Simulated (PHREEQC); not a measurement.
PHREEQC input (ion-association model, phreeqc.dat):

```
SOLUTION 1
  temp 25
  units mol/kgw
  pH 7 charge
  F 0.13
  N(-3) 0.13
END
```

Output:

```
Initial solution 1.

-----------------------------Solution composition------------------------------

	Elements           Molality       Moles

	F                 1.300e-01   1.300e-01
	N(-3)             1.300e-01   1.300e-01

----------------------------Description of solution----------------------------

                                       pH  =   6.305      Charge balance
                                       pe  =   4.000
    Specific Conductance (µS/cm,  25°C)  = 13720
                        Density (g/cm³)  =   0.99961
                               Volume (L)  =   1.00520
                        Activity of water  =   0.996
                 Ionic strength (mol/kgw)  =   1.299e-01
                       Mass of water (kg)  =   1.000e+00
                 Total alkalinity (eq/kg)  =  -2.015e-16
                       Temperature (°C)  =  25.00
                  Electrical balance (eq)  =   5.717e-16
 Percent error, 100*(Cat-|An|)/(Cat+|An|)  =   0.00
                               Iterations  =   5
                                  Total H  = 1.115324e+02
                                  Total O  = 5.550622e+01

----------------------------Distribution of species----------------------------

                                               Log       Log       Log    mole V
   Species          Molality    Activity  Molality  Activity     Gamma  cm³/mol

   H+              6.085e-07   4.958e-07    -6.216    -6.305    -0.089      0.00
   OH-             2.742e-08   2.033e-08    -7.562    -7.692    -0.130     -3.66
   H2O             5.551e+01   9.956e-01     1.744    -0.002     0.000     18.07
F             1.300e-01
   F-              1.299e-01   9.628e-02    -0.887    -1.016    -0.130     -1.01
   HF              6.947e-05   7.158e-05    -4.158    -4.145     0.013     12.50
   HF2-            3.448e-05   2.644e-05    -4.462    -4.578    -0.115     22.37
H(0)          3.378e-24
   H2              1.689e-24   1.740e-24   -23.772   -23.759     0.013     28.61
N(-3)         1.300e-01
   NH4+            1.299e-01   9.370e-02    -0.886    -1.028    -0.142     18.20
   NH3             1.045e-04   1.077e-04    -3.981    -3.968     0.013     24.42
O(0)          0.000e+00
   O2              0.000e+00   0.000e+00   -44.878   -44.865     0.013     30.40

------------------------------Saturation indices-------------------------------

  Phase               SI** log IAP   log K(298 K,   1 atm)

  H2(g)           -20.66    -23.76   -3.10  H2
  H2O(g)           -1.50     -0.00    1.50  H2O
  NH3(g)           -5.76     -3.97    1.80  NH3
  O2(g)           -41.97    -44.86   -2.89  O2

**For a gas, SI = log10(fugacity). Fugacity = pressure * phi / 1 atm.
  For ideal gases, phi = 1.
```

No solid was allowed to form. Rows of some solids may be left out of the saturation table. The pe isn't typed and stays at its default of 4, so the indices of metals, sulfur and redox gases mean little.
